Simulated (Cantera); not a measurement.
**Gas-phase reforming**

A perfectly stirred reactor is fed with 47.6 % CH4, 52.4 % CO2, at 81000 Pa; it is held at 1850 K, and followed from long to short residence time.

Model: GRI-Mech 3.0 (53 species, 325 reactions), integrated in Cantera.

```json
[
 {"τ (s)": "4.5", "x CH4": "0.00505", "x CO2": "0.0118", "x O2": "6.55e-11", "x HCO": "8.21e-8", "x H2": "0.440", "x H2O2": "<1e-12", "x CH2O": "1.77e-7"},
 {"τ (s)": "1.9", "x CH4": "0.00753", "x CO2": "0.0163", "x O2": "1.12e-10", "x HCO": "7.93e-8", "x H2": "0.423", "x H2O2": "<1e-12", "x CH2O": "2.92e-7"},
 {"τ (s)": "0.83", "x CH4": "0.0109", "x CO2": "0.0227", "x O2": "1.91e-10", "x HCO": "7.61e-8", "x H2": "0.400", "x H2O2": "1.29e-12", "x CH2O": "5.41e-7"},
 {"τ (s)": "0.36", "x CH4": "0.0156", "x CO2": "0.0322", "x O2": "3.22e-10", "x HCO": "7.29e-8", "x H2": "0.370", "x H2O2": "2.43e-12", "x CH2O": "1.09e-6"},
 {"τ (s)": "0.15", "x CH4": "0.0224", "x CO2": "0.0468", "x O2": "5.36e-10", "x HCO": "7.11e-8", "x H2": "0.332", "x H2O2": "4.51e-12", "x CH2O": "2.39e-6"},
 {"τ (s)": "0.067", "x CH4": "0.0314", "x CO2": "0.0665", "x O2": "8.00e-10", "x HCO": "7.32e-8", "x H2": "0.294", "x H2O2": "7.27e-12", "x CH2O": "4.89e-6"},
 {"τ (s)": "0.029", "x CH4": "0.0454", "x CO2": "0.0978", "x O2": "1.07e-9", "x HCO": "8.30e-8", "x H2": "0.257", "x H2O2": "1.00e-11", "x CH2O": "9.89e-6"},
 {"τ (s)": "0.012", "x CH4": "0.0709", "x CO2": "0.151", "x O2": "1.14e-9", "x HCO": "1.07e-7", "x H2": "0.231", "x H2O2": "1.02e-11", "x CH2O": "1.89e-5"},
 {"τ (s)": "0.0053", "x CH4": "0.112", "x CO2": "0.225", "x O2": "8.77e-10", "x HCO": "1.48e-7", "x H2": "0.221", "x H2O2": "6.91e-12", "x CH2O": "3.07e-5"},
 {"τ (s)": "0.0023", "x CH4": "0.175", "x CO2": "0.317", "x O2": "4.86e-10", "x HCO": "2.17e-7", "x H2": "0.210", "x H2O2": "3.20e-12", "x CH2O": "4.60e-5"}
]
```
x: mole fraction; the columns are a selection and need not sum to one.
